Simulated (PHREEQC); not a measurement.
Part of a PHREEQC output (ion-association model, phreeqc.dat) (species under 1e-09 mol/kgw left out):

```
Initial solution 1.

-----------------------------Solution composition------------------------------

	Elements           Molality       Moles

	C(4)              2.290e-03   2.290e-03
	Na                3.480e-03   3.480e-03

----------------------------Description of solution----------------------------

                                       pH  =  10.213      Charge balance
                                       pe  =   4.000
    Specific Conductance (µS/cm,  20°C)  = 331
                        Density (g/cm³)  =   0.99841
                               Volume (L)  =   1.00182
                        Activity of water  =   1.000
                 Ionic strength (mol/kgw)  =   4.471e-03
                       Mass of water (kg)  =   1.000e+00
                 Total alkalinity (eq/kg)  =   3.480e-03
                       Total CO2 (mol/kg)  =   2.290e-03
                       Temperature (°C)  =  20.00
                  Electrical balance (eq)  =  -4.706e-12
 Percent error, 100*(Cat-|An|)/(Cat+|An|)  =  -0.00
                               Iterations  =   8
                                  Total H  = 1.110138e+02
                                  Total O  = 5.551321e+01

----------------------------Distribution of species----------------------------

                                               Log       Log       Log    mole V
   Species          Molality    Activity  Molality  Activity     Gamma  cm³/mol

   OH-             1.201e-04   1.117e-04    -3.920    -3.952    -0.031     -4.29
   H2O             5.551e+01   9.999e-01     1.744    -0.000     0.000     18.05
C(4)          2.290e-03
   HCO3-           1.218e-03   1.136e-03    -2.914    -2.945    -0.030     24.32
   CO3-2           1.031e-03   7.807e-04    -2.987    -3.108    -0.121     -5.61
   NaCO3-          3.871e-05   3.605e-05    -4.412    -4.443    -0.031     -1.49
   NaHCO3          2.104e-06   2.107e-06    -5.677    -5.676     0.000      1.80
   CO2             1.675e-07   1.677e-07    -6.776    -6.776     0.000     34.19
Na            3.480e-03
   Na+             3.439e-03   3.205e-03    -2.464    -2.494    -0.031     -1.71
   NaCO3-          3.871e-05   3.605e-05    -4.412    -4.443    -0.031     -1.49
   NaHCO3          2.104e-06   2.107e-06    -5.677    -5.676     0.000      1.80

------------------------------Saturation indices-------------------------------

  Phase               SI** log IAP   log K(293 K,   1 atm)

  CO2(g)           -5.37     -6.78   -1.41  CO2
  H2(g)           -28.47    -31.55   -3.09  H2
  H2O(g)           -1.63     -0.00    1.63  H2O
  O2(g)           -28.06    -30.91   -2.85  O2

**For a gas, SI = log10(fugacity). Fugacity = pressure * phi / 1 atm.
  For ideal gases, phi = 1.
```

What share of the Na does its main species hold, and what mean charge does dissolved Na carry?

Na+ holds 99 % of the Na; over all its species the charge per Na is 0.98.

This is a speciation only: nothing precipitates in the calculation. Rows of some solids may be left out of the saturation table. The pe isn't typed and stays at its default of 4, so the indices of metals, sulfur and redox gases mean little.
